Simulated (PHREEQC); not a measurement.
Dissolve 0.0066 mol Fe2(SO4)3, 0.072 mol H2SO4 and 0.0041 mol Na2SO4 per kg of water at 25 °C. Closed to the air; pH follows from the charge balance.

Model: ion-association model, phreeqc.dat, run in PHREEQC.

Give the saturation index SI = log(IAP/K) of Goethite (FeOOH), Hematite (Fe2O3), Fe(OH)3(a) (Fe(OH)3), before anything precipitates. Which could form?

Goethite +0.44; Hematite +2.90; Fe(OH)3(a) -5.45. Supersaturated: Goethite, Hematite. (pH 1.18.)
